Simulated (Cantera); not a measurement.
Mixture: 11.8 % CH3OH, 18.0 % O2, 70.2 % N2, equivalence ratio 0.98, at 0.540 bar, adiabatic and at constant volume. Ignition delay is the time to a rise of 400 K.

Model: GRI-Mech 3.0 (53 species, 325 reactions), integrated in Cantera. GRI-Mech 3.0 was tuned for natural gas; its chemistry of methanol as a main component is partial and can be far from experiment.

Q: At T0 = 1500 K, what is the delay, and which 8 reactions control it most (d ln τ / d ln k, from doubling and halving each rate constant)?

A: The delay is 0.365 ms.
| reaction | d ln τ / d ln k | faster rate |
|---|---|---|
| 2 OH (+M) <=> H2O2 (+M) | -0.24 | shortens it |
| CH3 + OH (+M) <=> CH3OH (+M) | -0.22 | shortens it |
| CH2O + HO2 <=> H2O2 + HCO | -0.22 | shortens it |
| CH2(S) + H2O (+M) <=> CH3OH (+M) | -0.17 | shortens it |
| H + O2 <=> O + OH | -0.12 | shortens it |
| CH3OH + OH <=> CH3O + H2O | -0.11 | shortens it |
| CH3OH + H <=> CH2OH + H2 | 0.08 | lengthens it |
| 2 HO2 <=> H2O2 + O2 | -0.07 | shortens it |
